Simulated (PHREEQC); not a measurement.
Dissolve 0.079 mol Na2CO3, 0.0071 mol MgSO4 and 0.015 mol KBr per kg of water at 25 °C. Closed to the air; pH follows from the charge balance.

Equilibrium calculation in PHREEQC: Pitzer model, pitzer.dat.

No solid was allowed to form.

Order these Mg species by the share of Mg that they hold, largest first: Mg+2, MgOH+, MgCO3.

MgCO3 (67 %), Mg+2 (31 %), MgOH+ (2.1 %)

Order these C species by the share of C that they hold, largest first: MgCO3, HCO3-, CO3-2.

CO3-2 (90 %), MgCO3 (6.0 %), HCO3- (3.5 %)

The pH is 11.26 and the ionic strength 0.258 mol/kgw. The solution is supersaturated, for example in Brucite, Magnesite (slow to form), so a real one may precipitate; this is no full list.
